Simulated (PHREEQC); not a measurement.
PHREEQC input (ion-association model, wateq4f.dat):

```
SOLUTION_SPECIES
  PO4-3 + 3H+ = H3PO4  # constants of phreeqc.dat
    -log_k 21.721
    -delta_h -10.1 kJ
SOLUTION 1
  temp 25
  units mmol/kgw
  pH 7 charge
  P 48.9
  K 3.8
  Cl 12
  Na 12
END
```

Output (species under 1e-10 mol/kgw left out):

```
Initial solution 1.

-----------------------------Solution composition------------------------------

	Elements           Molality       Moles

	Cl                1.200e-02   1.200e-02
	K                 3.800e-03   3.800e-03
	Na                1.200e-02   1.200e-02
	P                 4.890e-02   4.890e-02

----------------------------Description of solution----------------------------

                                       pH  =   1.887      Charge balance
                                       pe  =   4.000
                        Activity of water  =   0.998
                 Ionic strength (mol/kgw)  =   3.066e-02
                       Mass of water (kg)  =   1.000e+00
                 Total alkalinity (eq/kg)  =  -4.510e-02
                       Temperature (°C)  =  25.00
                  Electrical balance (eq)  =  -1.025e-16
 Percent error, 100*(Cat-|An|)/(Cat+|An|)  =  -0.00
                               Iterations  =  11
                                  Total H  = 1.111553e+02
                                  Total O  = 5.570182e+01

----------------------------Distribution of species----------------------------

                                               Log       Log       Log    mole V
   Species          Molality    Activity  Molality  Activity     Gamma  cm³/mol

   H+              1.486e-02   1.297e-02    -1.828    -1.887    -0.059      0.00
   H2O             5.551e+01   9.984e-01     1.744    -0.001     0.000     18.07
Cl            1.200e-02
   Cl-             1.200e-02   1.012e-02    -1.921    -1.995    -0.074     (0)
K             3.800e-03
   K+              3.800e-03   3.206e-03    -2.420    -2.494    -0.074     (0)
   KHPO4-          5.580e-10   4.770e-10    -9.253    -9.321    -0.068     (0)
Na            1.200e-02
   Na+             1.200e-02   1.021e-02    -1.921    -1.991    -0.070     (0)
   NaHPO4-         1.777e-09   1.519e-09    -8.750    -8.819    -0.068     (0)
P             4.890e-02
   H3PO4           3.024e-02   3.046e-02    -1.519    -1.516     0.003     (0)
   H2PO4-          1.866e-02   1.595e-02    -1.729    -1.797    -0.068     (0)
   HPO4-2          1.446e-07   7.632e-08    -6.840    -7.117    -0.277     (0)
   NaHPO4-         1.777e-09   1.519e-09    -8.750    -8.819    -0.068     (0)
   KHPO4-          5.580e-10   4.770e-10    -9.253    -9.321    -0.068     (0)

------------------------------Saturation indices-------------------------------

  Phase               SI** log IAP   log K(298 K,   1 atm)

  H2(g)           -11.77    -14.92   -3.15  H2
  H2O(g)           -1.51     -0.00    1.51  H2O
  Halite           -5.57     -3.99    1.58  NaCl
  O2(g)           -59.64    -62.53   -2.89  O2

**For a gas, SI = log10(fugacity). Fugacity = pressure * phi / 1 atm.
  For ideal gases, phi = 1.
```

No solid was allowed to form. H3PO4, which wateq4f.dat lacks, is added to it with the constant of phreeqc.dat. Rows of some solids may be left out of the saturation table. The pe isn't typed and stays at its default of 4, so the indices of metals, sulfur and redox gases mean little.
